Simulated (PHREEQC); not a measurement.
Predominance of Fe at 25 °C: total Fe 1e-05 mol/kgw, in an inert sodium salt; pH is set by adding NaOH or an inert acid, and the ionic strength runs from 0.10 to 0.63 mol/kgw over the map. No CO2 enters from the air. The second axis is log10 of total S(6) in mol/kgw; Fe is present as Fe(3), under 0.21 atm of O2. The run lets Hematite, Jarosite-Na precipitate or redissolve, and no other solid.  Each point names the form that holds most of the Fe.

The numbers come from PHREEQC with the ion-association model, wateq4f.dat.

```
log total S(6) | pH from 1 to 9 in steps of 0.67
  -0.9 | 3 3 1 1 1 1 1 1 1 1 1 1 1
 -1.32 | 3 3 1 1 1 1 1 1 1 1 1 1 1
 -1.73 | 3 1 1 1 1 1 1 1 1 1 1 1 1
 -2.15 | 2 1 1 1 1 1 1 1 1 1 1 1 1
 -2.57 | 2 1 1 1 1 1 1 1 1 1 1 1 1
 -2.98 | 2 1 1 1 1 1 1 1 1 1 1 1 1
  -3.4 | 2 1 1 1 1 1 1 1 1 1 1 1 1
 -3.82 | 2 1 1 1 1 1 1 1 1 1 1 1 1
 -4.23 | 2 1 1 1 1 1 1 1 1 1 1 1 1
 -4.65 | 2 1 1 1 1 1 1 1 1 1 1 1 1
 -5.07 | 2 1 1 1 1 1 1 1 1 1 1 1 1
 -5.48 | 2 1 1 1 1 1 1 1 1 1 1 1 1
  -5.9 | 2 1 1 1 1 1 1 1 1 1 1 1 1
```

Key: 1 = Hematite (solid), 2 = Fe+3, 3 = FeSO4+.

Phases and species missing from the database can't appear, and slow reactions may keep a real system off this map.
